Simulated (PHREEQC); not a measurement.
PHREEQC input (ion-association model, wateq4f.dat):

```
SOLUTION 1
  temp 45
  units mmol/kgw
  pH 7 charge
  Cl 68.43
  Zn 34
  Na 0.43
END
```

Output (species under 1e-12 mol/kgw left out):

```
Initial solution 1.

-----------------------------Solution composition------------------------------

	Elements           Molality       Moles

	Cl                6.843e-02   6.843e-02
	Na                4.300e-04   4.300e-04
	Zn                3.400e-02   3.400e-02

----------------------------Description of solution----------------------------

                                       pH  =   5.075      Charge balance
                                       pe  =   4.000
                        Activity of water  =   0.998
                 Ionic strength (mol/kgw)  =   9.280e-02
                       Mass of water (kg)  =   1.000e+00
                 Total alkalinity (eq/kg)  =   1.444e-15
                       Temperature (°C)  =  45.00
                  Electrical balance (eq)  =   3.799e-14
 Percent error, 100*(Cat-|An|)/(Cat+|An|)  =   0.00
                               Iterations  =   7
                                  Total H  = 1.110125e+02
                                  Total O  = 5.550623e+01

----------------------------Distribution of species----------------------------

                                               Log       Log       Log    mole V
   Species          Molality    Activity  Molality  Activity     Gamma  cm³/mol

   H+              1.022e-05   8.415e-06    -4.991    -5.075    -0.084      0.00
   OH-             6.131e-09   4.661e-09    -8.212    -8.332    -0.119     (0)
   H2O             5.551e+01   9.983e-01     1.744    -0.001     0.000     18.19
Cl            6.843e-02
   Cl-             6.350e-02   4.843e-02    -1.197    -1.315    -0.118     (0)
   ZnCl+           4.508e-03   3.461e-03    -2.346    -2.461    -0.115     (0)
   ZnCl2           1.852e-04   1.892e-04    -3.732    -3.723     0.009     (0)
   ZnCl3-          1.499e-05   1.151e-05    -4.824    -4.939    -0.115     (0)
   ZnOHCl          2.164e-06   2.210e-06    -5.665    -5.656     0.009     (0)
   ZnCl4-2         8.687e-07   3.240e-07    -6.061    -6.490    -0.428     (0)
Na            4.300e-04
   Na+             4.300e-04   3.354e-04    -3.367    -3.474    -0.108     (0)
Zn            3.400e-02
   Zn+2            2.928e-02   1.162e-02    -1.533    -1.935    -0.401     (0)
   ZnCl+           4.508e-03   3.461e-03    -2.346    -2.461    -0.115     (0)
   ZnCl2           1.852e-04   1.892e-04    -3.732    -3.723     0.009     (0)
   ZnCl3-          1.499e-05   1.151e-05    -4.824    -4.939    -0.115     (0)
   ZnOH+           8.047e-06   6.263e-06    -5.094    -5.203    -0.109     (0)
   ZnOHCl          2.164e-06   2.210e-06    -5.665    -5.656     0.009     (0)
   ZnCl4-2         8.687e-07   3.240e-07    -6.061    -6.490    -0.428     (0)
   Zn(OH)2         2.015e-09   2.059e-09    -8.696    -8.686     0.009     (0)

------------------------------Saturation indices-------------------------------

  Phase               SI** log IAP   log K(318 K,   1 atm)

  H2(g)           -18.15    -21.38   -3.23  H2
  H2O(g)           -1.03     -0.00    1.03  H2O
  Halite           -6.41     -4.79    1.62  NaCl
  O2(g)           -40.56    -43.57   -3.01  O2
  Zincite(c)       -1.92      8.21   10.13  ZnO
  Zn(OH)2-a        -4.24      8.21   12.45  Zn(OH)2
  Zn(OH)2-b        -3.54      8.21   11.75  Zn(OH)2
  Zn(OH)2-c        -3.99      8.21   12.20  Zn(OH)2
  Zn(OH)2-e        -3.29      8.21   11.50  Zn(OH)2
  Zn(OH)2-g        -3.50      8.21   11.71  Zn(OH)2
  Zn2(OH)3Cl       -5.16     10.04   15.20  Zn2(OH)3Cl
  Zn5(OH)8Cl2     -10.21     28.29   38.50  Zn5(OH)8Cl2
  ZnCl2           -10.79     -4.56    6.22  ZnCl2
  ZnMetal         -34.00     -9.93   24.06  Zn
  ZnO(a)           -3.10      8.21   11.31  ZnO

**For a gas, SI = log10(fugacity). Fugacity = pressure * phi / 1 atm.
  For ideal gases, phi = 1.
```

This is a speciation only: nothing precipitates in the calculation. Species that the database lacks are ignored. Away from 25 °C the constants follow the database's enthalpies or fits; those with neither stay at their 25 °C values. Rows of some solids may be left out of the saturation table. The pe isn't typed and stays at its default of 4, so the indices of metals, sulfur and redox gases mean little. Solids whose constants lack an enthalpy keep their 25 °C log K in the table.
